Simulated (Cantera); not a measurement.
Cantera with NASA thermochemical tables; ideal gases at 1 bar, condensed phases pure. Values are per mole of reaction as written; species without (g) are pure solids or liquids, kept so even where they would boil at 1 bar.

3 O₂(g) + 2 Cr₂N = 2 CrO₃(g) + 2 CrN

| T (K) | ΔH° (kJ) | ΔS° (J/K) | ΔG° (kJ) | log10 K |
|---|---|---|---|---|
| 850 | -575.3 | -149.3 | -448.4 | 27.55 |
| 875 | (withheld) | (withheld) | (withheld) | (withheld) |
| 900 | -576.1 | -150.3 | -440.9 | 25.59 |
| 925 | -576.6 | -150.8 | -437.1 | 24.68 |
| 950 | (withheld) | (withheld) | (withheld) | (withheld) |
| 975 | -577.6 | -151.9 | -429.5 | 23.01 |
| 1000 | -578.1 | -152.4 | -425.7 | 22.24 |
| 1025 | (withheld) | (withheld) | (withheld) | (withheld) |
| 1050 | -579.3 | -153.5 | -418.1 | 20.80 |

### Question
What belongs in the gaps?

### Answer

- 875, ΔH° (kJ): -575.7
- 875, ΔS° (J/K): -149.8
- 875, ΔG° (kJ): -444.6
- 875, log10 K: 26.54
- 950, ΔH° (kJ): -577.1
- 950, ΔS° (J/K): -151.3
- 950, ΔG° (kJ): -433.3
- 950, log10 K: 23.83
- 1025, ΔH° (kJ): -578.7
- 1025, ΔS° (J/K): -153.0
- 1025, ΔG° (kJ): -421.9
- 1025, log10 K: 21.50
